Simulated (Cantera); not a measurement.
Cantera run:

```python
import numpy as np
import cantera as ct

gas_names = [...]  # 123 gases of nasa_gas.yaml made of C, H, O, Si
cond_names = """
    C(gr) C6H6(L) C7H8(L) C8H18(L),n-octa H2O(s) H2O(L) Si(cr) Si(L) SiC(b) SiO2(Lqz) SiO2(hqz) SiO2(L)
""".split()


# ... load() reads the species with a 1 bar reference pressure and builds the phases ...
atoms = {
    'Si': {'Si': 1},
    'CO2': {'C': 1, 'O': 2},
    'H2': {'H': 2},
}
top_T = {'C(gr)': 4500, 'SiC(b)': 3050}  # K; cautious upper limits of use, not melting points


# ... equilibrate(T, P, feed) seeds the gas with the atoms and calls Mixture.equilibrate('TP', solver="vcs", rtol=1e-11, max_steps=5000) ...
results = []
P = 12000  # Pa
for T in [1498, 1523, 1548, 1573, 1598, 1623, 1648, 1673, 1698, 1723]:
    for m in [2.4, 3.5, 4.6, 5.7, 6.8, 7.9, 9, 10, 11, 12, 13, 14, 16]:
        feed = {'Si': 1, 'CO2': 0.078, 'H2': m}  # mol
        mix = equilibrate(T, P, feed)
        results.append((T, P, feed, dict(zip(mix.species_names, mix.species_moles))))

for T, P, feed, n in results:
    print(f"{T:7g} {feed['H2']:10.4g}  " + (" + ".join(c for c in cond_names if n.get(c, 0) > 1e-12) or "gas only"))
```

Result:

```
   1498        2.4  Si(cr) + SiC(b) + SiO2(hqz)
   1498        3.5  Si(cr) + SiC(b) + SiO2(hqz)
   1498        4.6  Si(cr) + SiC(b) + SiO2(hqz)
   1498        5.7  Si(cr) + SiC(b) + SiO2(hqz)
   1498        6.8  Si(cr) + SiC(b) + SiO2(hqz)
   1498        7.9  Si(cr) + SiC(b) + SiO2(hqz)
   1498          9  Si(cr) + SiC(b) + SiO2(hqz)
   1498         10  Si(cr) + SiC(b) + SiO2(hqz)
   1498         11  Si(cr) + SiC(b) + SiO2(hqz)
   1498         12  Si(cr) + SiC(b) + SiO2(hqz)
   1498         13  Si(cr) + SiC(b) + SiO2(hqz)
   1498         14  Si(cr) + SiC(b) + SiO2(hqz)
   1498         16  Si(cr) + SiC(b) + SiO2(hqz)
   1523        2.4  Si(cr) + SiC(b) + SiO2(hqz)
   1523        3.5  Si(cr) + SiC(b) + SiO2(hqz)
   1523        4.6  Si(cr) + SiC(b) + SiO2(hqz)
   1523        5.7  Si(cr) + SiC(b) + SiO2(hqz)
   1523        6.8  Si(cr) + SiC(b) + SiO2(hqz)
   1523        7.9  Si(cr) + SiC(b) + SiO2(hqz)
   1523          9  Si(cr) + SiC(b) + SiO2(hqz)
   1523         10  Si(cr) + SiC(b) + SiO2(hqz)
   1523         11  Si(cr) + SiC(b) + SiO2(hqz)
   1523         12  Si(cr) + SiC(b) + SiO2(hqz)
   1523         13  Si(cr) + SiC(b) + SiO2(hqz)
   1523         14  Si(cr) + SiC(b) + SiO2(hqz)
   1523         16  Si(cr) + SiC(b) + SiO2(hqz)
   1548        2.4  Si(cr) + SiC(b) + SiO2(hqz)
   1548        3.5  Si(cr) + SiC(b) + SiO2(hqz)
   1548        4.6  Si(cr) + SiC(b) + SiO2(hqz)
   1548        5.7  Si(cr) + SiC(b) + SiO2(hqz)
   1548        6.8  Si(cr) + SiC(b) + SiO2(hqz)
   1548        7.9  Si(cr) + SiC(b) + SiO2(hqz)
   1548          9  Si(cr) + SiC(b) + SiO2(hqz)
   1548         10  Si(cr) + SiC(b) + SiO2(hqz)
   1548         11  Si(cr) + SiC(b) + SiO2(hqz)
   1548         12  Si(cr) + SiC(b) + SiO2(hqz)
   1548         13  Si(cr) + SiC(b) + SiO2(hqz)
   1548         14  Si(cr) + SiC(b) + SiO2(hqz)
   1548         16  Si(cr) + SiC(b)
   1573        2.4  Si(cr) + SiC(b) + SiO2(hqz)
   1573        3.5  Si(cr) + SiC(b) + SiO2(hqz)
   1573        4.6  Si(cr) + SiC(b) + SiO2(hqz)
   1573        5.7  Si(cr) + SiC(b) + SiO2(hqz)
   1573        6.8  Si(cr) + SiC(b) + SiO2(hqz)
   1573        7.9  Si(cr) + SiC(b) + SiO2(hqz)
   1573          9  Si(cr) + SiC(b) + SiO2(hqz)
   1573         10  Si(cr) + SiC(b)
   1573         11  Si(cr) + SiC(b)
   1573         12  Si(cr) + SiC(b)
   1573         13  Si(cr) + SiC(b)
   1573         14  Si(cr) + SiC(b)
   1573         16  Si(cr) + SiC(b)
   1598        2.4  Si(cr) + SiC(b) + SiO2(hqz)
   1598        3.5  Si(cr) + SiC(b) + SiO2(hqz)
   1598        4.6  Si(cr) + SiC(b) + SiO2(hqz)
   1598        5.7  Si(cr) + SiC(b) + SiO2(hqz)
   1598        6.8  Si(cr) + SiC(b)
   1598        7.9  Si(cr) + SiC(b)
   1598          9  Si(cr) + SiC(b)
   1598         10  Si(cr) + SiC(b)
   1598         11  Si(cr) + SiC(b)
   1598         12  Si(cr) + SiC(b)
   1598         13  Si(cr) + SiC(b)
   1598         14  Si(cr) + SiC(b)
   1598         16  Si(cr) + SiC(b)
   1623        2.4  Si(cr) + SiC(b) + SiO2(hqz)
   1623        3.5  Si(cr) + SiC(b) + SiO2(hqz)
   1623        4.6  Si(cr) + SiC(b)
   1623        5.7  Si(cr) + SiC(b)
   1623        6.8  Si(cr) + SiC(b)
   1623        7.9  Si(cr) + SiC(b)
   1623          9  Si(cr) + SiC(b)
   1623         10  Si(cr) + SiC(b)
   1623         11  Si(cr) + SiC(b)
   1623         12  Si(cr) + SiC(b)
   1623         13  Si(cr) + SiC(b)
   1623         14  Si(cr) + SiC(b)
   1623         16  Si(cr) + SiC(b)
   1648        2.4  Si(cr) + SiC(b) + SiO2(hqz)
   1648        3.5  Si(cr) + SiC(b)
   1648        4.6  Si(cr) + SiC(b)
   1648        5.7  Si(cr) + SiC(b)
   1648        6.8  Si(cr) + SiC(b)
   1648        7.9  Si(cr) + SiC(b)
   1648          9  Si(cr) + SiC(b)
   1648         10  Si(cr) + SiC(b)
   1648         11  Si(cr) + SiC(b)
   1648         12  Si(cr) + SiC(b)
   1648         13  Si(cr) + SiC(b)
   1648         14  Si(cr) + SiC(b)
   1648         16  Si(cr) + SiC(b)
   1673        2.4  Si(cr) + SiC(b)
   1673        3.5  Si(cr) + SiC(b)
   1673        4.6  Si(cr) + SiC(b)
   1673        5.7  Si(cr) + SiC(b)
   1673        6.8  Si(cr) + SiC(b)
   1673        7.9  Si(cr) + SiC(b)
   1673          9  Si(cr) + SiC(b)
   1673         10  Si(cr) + SiC(b)
   1673         11  Si(cr) + SiC(b)
   1673         12  Si(cr) + SiC(b)
   1673         13  Si(cr) + SiC(b)
   1673         14  Si(cr) + SiC(b)
   1673         16  Si(cr) + SiC(b)
   1698        2.4  Si(L) + SiC(b)
   1698        3.5  Si(L) + SiC(b)
   1698        4.6  Si(L) + SiC(b)
   1698        5.7  Si(L) + SiC(b)
   1698        6.8  Si(L) + SiC(b)
   1698        7.9  Si(L) + SiC(b)
   1698          9  Si(L) + SiC(b)
   1698         10  Si(L) + SiC(b)
   1698         11  Si(L) + SiC(b)
   1698         12  Si(L) + SiC(b)
   1698         13  Si(L) + SiC(b)
   1698         14  Si(L) + SiC(b)
   1698         16  Si(L) + SiC(b)
   1723        2.4  Si(L) + SiC(b)
   1723        3.5  Si(L) + SiC(b)
   1723        4.6  Si(L) + SiC(b)
   1723        5.7  Si(L) + SiC(b)
   1723        6.8  Si(L) + SiC(b)
   1723        7.9  Si(L) + SiC(b)
   1723          9  Si(L) + SiC(b)
   1723         10  Si(L) + SiC(b)
   1723         11  Si(L) + SiC(b)
   1723         12  Si(L) + SiC(b)
   1723         13  Si(L) + SiC(b)
   1723         14  Si(L) + SiC(b)
   1723         16  Si(L) + SiC(b)
```

Equilibrium computed with Cantera from the NASA thermochemical tables; the gas is ideal and each condensed phase is pure. Mutual solubility and eutectic melting of coexisting phases are not modelled. The tables hold silica as quartz up to 1696 K and as liquid above; real silica turns to tridymite and cristobalite and melts near 1996 K.
